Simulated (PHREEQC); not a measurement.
0.19 g of hydrous ferric oxide (600 m²/g; 0.2 weak and 0.005 strong sites per Fe, Dzombak-Morel constants, diffuse double layer) in 1 kg of water with 0.01 mol/kgw of an inert sodium salt and 1.5e-05 mol/kgw CuSO4, at 25 °C; the pH is set by adding NaOH or the inert anion's acid. Oxygen alone is held at its pressure in air (log pO2 = -0.68). CO2 from the air is kept out. Nothing may precipitate in this run.

Equilibrium calculation in PHREEQC: ion-association model, wateq4f.dat.

```tsv
pH	S sorbed (%)	Cu sorbed (%)	surface charge σ (C/m²)	surface potential ψ (mV)
3	100.0	0.0	0.304	200
3.67	100.0	0.5	0.239	189
5	99.3	44.0	0.105	148
5.67	94.6	88.2	0.062	122
6.33	66.1	99.0	0.035	93
7.67	1.2	99.9	0.007	28
8.33	0.1	99.9	-0.002	-9
9	0.0	99.9	-0.012	-45
10.33	0.0	99.8	-0.052	-112
11	0.0	99.6	-0.094	-140
```

The database's constant for dissolved Cu(OH)2 is higher than later reviews accept. The oxide is taken as insoluble; below pH 4 it would dissolve.
